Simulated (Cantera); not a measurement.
## Reactions in the system H-Na-O-S

Standard-state values (1 bar) from the NASA 1993 polynomials, evaluated with Cantera. Values are per mole of reaction as written; species without (g) are pure solids or liquids, kept so even where they would boil at 1 bar.

4 NaOH + 4 H2O(g) + S2(g) ⇌ 2 Na2SO4 + 12 H(g)

```json
[
 {"T (K)": "548", "ΔH° (kJ)": "2430.5", "ΔS° (J/K)": "539.9", "ΔG° (kJ)": "2134.7", "log10 K": "-203.47", "condensed phases": "NaOH(s), Na2SO4(s)"},
 {"T (K)": "698", "ΔH° (kJ)": "2387.3", "ΔS° (J/K)": "466.6", "ΔG° (kJ)": "2061.6", "log10 K": "-154.28", "condensed phases": "NaOH(l), Na2SO4(s)"},
 {"T (K)": "848", "ΔH° (kJ)": "2400.7", "ΔS° (J/K)": "484.0", "ΔG° (kJ)": "1990.3", "log10 K": "-122.60", "condensed phases": "NaOH(l), Na2SO4(s)"},
 {"T (K)": "998", "ΔH° (kJ)": "2416.5", "ΔS° (J/K)": "501.1", "ΔG° (kJ)": "1916.4", "log10 K": "-100.30", "condensed phases": "NaOH(l), Na2SO4(s)"},
 {"T (K)": "1148", "ΔH° (kJ)": "2434.4", "ΔS° (J/K)": "517.7", "ΔG° (kJ)": "1840.0", "log10 K": "-83.72", "condensed phases": "NaOH(l), Na2SO4(s)"},
 {"T (K)": "1298", "ΔH° (kJ)": "2497.0", "ΔS° (J/K)": "571.2", "ΔG° (kJ)": "1755.6", "log10 K": "-70.65", "condensed phases": "NaOH(l), Na2SO4(l)"},
 {"T (K)": "1448", "ΔH° (kJ)": "2511.1", "ΔS° (J/K)": "581.5", "ΔG° (kJ)": "1669.1", "log10 K": "-60.21", "condensed phases": "NaOH(l), Na2SO4(l)"},
 {"T (K)": "1598", "ΔH° (kJ)": "2524.8", "ΔS° (J/K)": "590.5", "ΔG° (kJ)": "1581.2", "log10 K": "-51.68", "condensed phases": "NaOH(l), Na2SO4(l)"},
 {"T (K)": "1748", "ΔH° (kJ)": "2538.0", "ΔS° (J/K)": "598.4", "ΔG° (kJ)": "1492.0", "log10 K": "-44.58", "condensed phases": "NaOH(l), Na2SO4(l)"},
 {"T (K)": "1898", "ΔH° (kJ)": "2551.0", "ΔS° (J/K)": "605.5", "ΔG° (kJ)": "1401.7", "log10 K": "-38.58", "condensed phases": "NaOH(l), Na2SO4(l)"},
 {"T (K)": "2048", "ΔH° (kJ)": "2563.6", "ΔS° (J/K)": "611.9", "ΔG° (kJ)": "1310.4", "log10 K": "-33.42", "condensed phases": "NaOH(l), Na2SO4(l)"}
]
```
